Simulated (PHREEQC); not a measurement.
Predominance of S at 10 °C: total S 3e-06 mol/kgw, Cl 0.023, in an inert sodium salt; pH is set by adding NaOH or an inert acid, and the ionic strength runs from 0.17 to 0.30 mol/kgw over the map. No CO2 enters from the air. The second axis is pe, inside the stability field of water, with full redox equilibrium. Solids allowed: Mirabilite, Sulfur. Others were left out. The polysulfide entries of wateq4f.dat were taken out for this run. Each point names the form that holds most of the S.

All values are PHREEQC results (ion-association model, wateq4f.dat), not measurements.

**Question.** Which form predominates at each of these points? (1) pH 1, pe 0.5 (Eh 0.03 V); (2) pH 4, pe -2.5 (Eh -0.14 V); (3) pH 10, pe -8.5 (Eh -0.48 V); (4) pH 3, pe 11 (Eh 0.62 V); (5) pH 6, pe 12.5 (Eh 0.70 V).

**Answer.** (1) H2S (aq); (2) H2S (aq); (3) HS-; (4) SO4-2; (5) SO4-2.

Phases and species missing from the database can't appear, and slow reactions may keep a real system off this map. Constants without temperature data keep their 25 °C values here. Bromine and chlorine redox is not in the database.
